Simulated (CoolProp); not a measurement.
The fluid at 477.82 K and 4.44 MPa (liquid) is heated at constant pressure to 497.9 K. The same conditions are run with several fluids, on thermodynamics alone (safety and materials aside).

The numbers come from the reference Helmholtz-energy equation of state of each fluid (acetone: Lemmon 2006; decamethyltetrasiloxane (MD2M): Thol 2017; cyclopentane: Gedanitz 2015; p-xylene: Zhou 2012; n-decane: Lemmon 2006) in CoolProp.

Q: Rank acetone, decamethyltetrasiloxane (MD2M), cyclopentane, p-xylene, n-decane by heat (kJ/kg), highest first.

A: acetone (71.9), cyclopentane (66.4), n-decane (59.3), p-xylene (47.9), decamethyltetrasiloxane (MD2M) (42.6)

```json
[
 {"fluid": "acetone", "final density (kg/m³)": "447"},
 {"fluid": "decamethyltetrasiloxane (MD2M)", "final density (kg/m³)": "656"},
 {"fluid": "cyclopentane", "final density (kg/m³)": "454"},
 {"fluid": "p-xylene", "final density (kg/m³)": "670"},
 {"fluid": "n-decane", "final density (kg/m³)": "568"}
]
```
